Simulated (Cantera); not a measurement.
A freely propagating, adiabatic, planar premixed flame of C2H6 : O2 : N2 = 1 : 3.7 : 11 (molar parts), unburnt at 448 K and 10.0 bar; mixture-averaged transport, grid criteria slope 0.08 and curve 0.16, no radiation.

Computed with Cantera and GRI-Mech 3.0 (53 species, 325 reactions). Burning velocities carry a grid error of a few per cent, more on coarse grids.

Problem. Predict: laminar burning velocity; thermal thickness; peak x(C2H); peak x(OH).

Solution. 
| Property | Value |
|---|---|
| laminar burning velocity | 64.8 cm/s |
| thermal thickness | 0.0398 mm |
| peak x(C2H) | 3.39e-6 |
| peak x(OH) | 0.0100 |
